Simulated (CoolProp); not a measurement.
Vapour-liquid equilibrium of R134a (1) + CF3OCH3 (HFE-143m) (2) at -21.45 °C; x and y are mole fractions of (1).

Computed with CoolProp (multi-fluid Helmholtz-energy mixture model, Tillner-Roth 1994 and Akasaka 2012; pair parameters Bell 2016).

```
x     bubble pressure (bar)  y at the bubble point  dew pressure at overall composition x (bar)  liquid density (mol/L)
----  ---------------------  ---------------------  -------------------------------------------  ----------------------
0.05                  1.123                  0.059                                        1.121                     [?]
0.2                   1.154                  0.226                                        1.150                   12.49
0.35                  1.180                  0.380                                        1.176                   12.64
0.5                   1.202                  0.526                                        1.198                   12.80
0.65                  1.219                    [?]                                        1.217                     [?]
0.8                   1.233                  0.810                                        1.232                   13.13
0.95                  1.243                  0.952                                        1.243                   13.30
```

Question: Complete the blanks.

Answer: 
- 0.05, liquid density (mol/L): 12.35
- 0.65, y at the bubble point: 0.669
- 0.65, liquid density (mol/L): 12.96

No azeotrope shows between x = 0.05 and 0.95.

Pair parameters are fitted to limited data, so mixtures are less certain than the pure fluids.
